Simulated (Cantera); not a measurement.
# Reactions in the system Cr-H-N-O

Standard-state values (1 bar) from the NASA 1993 polynomials, evaluated with Cantera. Values are per mole of reaction as written; species without (g) are pure solids or liquids, kept so even where they would boil at 1 bar.

CrN + H₂O₂(g) = H₂(g) + Cr + NO₂(g)

```tsv
T (K)	ΔH° (kJ)	ΔS° (J/K)	ΔG° (kJ)	log10 K
850	287.4	121.8	183.9	-11.30
925	287.4	121.8	174.7	-9.87
1000	287.3	121.7	165.6	-8.65
1075	287.3	121.7	156.5	-7.60
1150	287.3	121.7	147.3	-6.69
1225	287.4	121.8	138.2	-5.89
1300	287.5	121.8	129.1	-5.19
1375	287.6	122.0	119.9	-4.56
1450	287.9	122.1	110.8	-3.99
1525	288.1	122.3	101.6	-3.48
1600	288.5	122.5	92.4	-3.02
```
